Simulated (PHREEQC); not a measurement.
A solution holds 0.0089 mol NaAsO2 and 0.039 mol NH3 per kg of water, at 20 °C. Closed to the air; pH follows from the charge balance.

All values are PHREEQC results (ion-association model, wateq4f.dat), not measurements.

Each row changes one thing in this solution. Precipitation was switched off in this run.

```json
[
 {"case": "as made", "pH": "11.10", "ionic strength (mol/kgw)": "0.00975", "H3AsO3 (mol/kgw)": "0.000107", "HAsO3-2 (mol/kgw)": "2.40e-6", "SI of Arsenolite (As2O3)": "-6.46"},
 {"case": "diluted 5-fold with water", "pH": "(withheld)", "ionic strength (mol/kgw)": "0.00213", "H3AsO3 (mol/kgw)": "5.00e-5", "HAsO3-2 (mol/kgw)": "1.81e-7", "SI of Arsenolite (As2O3)": "-7.13"},
 {"case": "temperature from 20 to 35 °C", "pH": "(withheld)", "ionic strength (mol/kgw)": "0.00975", "H3AsO3 (mol/kgw)": "0.000174", "HAsO3-2 (mol/kgw)": "1.61e-6", "SI of Arsenolite (As2O3)": "(withheld)"},
 {"case": "NH3 left out", "pH": "10.62", "ionic strength (mol/kgw)": "0.00890", "H3AsO3 (mol/kgw)": "0.000316", "HAsO3-2 (mol/kgw)": "7.74e-7", "SI of Arsenolite (As2O3)": "(withheld)"},
 {"case": "diluted 100-fold with water", "pH": "10.07", "ionic strength (mol/kgw)": "0.000159", "H3AsO3 (mol/kgw)": "1.12e-5", "HAsO3-2 (mol/kgw)": "1.53e-9", "SI of Arsenolite (As2O3)": "(withheld)"}
]
```

What belongs in the gaps?


- diluted 5-fold with water, pH: 10.75
- temperature from 20 to 35 °C, pH: 10.65
- temperature from 20 to 35 °C, SI of Arsenolite (As2O3): -6.31
- NH3 left out, SI of Arsenolite (As2O3): -5.53
- diluted 100-fold with water, SI of Arsenolite (As2O3): -8.43
